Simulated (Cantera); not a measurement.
# Thermodynamics of roasting and sulfation, feed FeS + H2S + O2

Input: 1 mol FeS, a varied amount of H2S, 0.74 mol O2, equilibrated at 1000 Pa.

Method: chemical equilibrium by Gibbs-energy minimisation in Cantera with the NASA 1993 tables (ideal gas, pure condensed phases). Candidate condensed phases: Fe, FeO, Fe(OH)2, Fe(OH)3, FeS, FeSO4, FeS2, Fe2O3, Fe2(SO4)3, Fe3O4, H2O, H2SO4, S; 22 gas species. Metal and sulfide melt together well below either melting point, which pure phases cannot show. Mutual solubility and eutectic melting of coexisting phases are not modelled. The tables' stoichiometric FeO is somewhat more stable than real wüstite, so its field is too wide. FeO, FeS: taken at fixed stoichiometry. Rates play no part.

Stable condensed phases:

```
T in K \ n(H2S) in mol
         0.17 0.24  0.3 0.37 0.43 0.49 0.56 0.62 0.69 0.75 0.82 0.88 0.95
   1600     A    A    A    A    A    A    A    A    A    A    A    A    A
   1575     A    A    A    A    A    A    A    A    A    A    A    A    A
   1550     A    A    A    A    A    A    A    A    A    A    A    A    A
   1525     A    A    A    A    A    A    A    A    A    A    A    A    A
   1500     A    A    A    A    A    A    A    A    A    A    A    A    A
   1475     A    A    A    A    A    A    A    A    A    A    A    A    A
   1450     A    A    A    A    A    A    A    A    A    A    A    A    B
   1425     A    A    A    A    A    A    A    A    A    A    A    A    B
   1400     A    A    A    A    A    A    A    A    A    A    A    B    B
   1375     A    A    A    A    A    A    A    A    A    A    B    B    B
```

A: FeO + FeS; B: FeS.
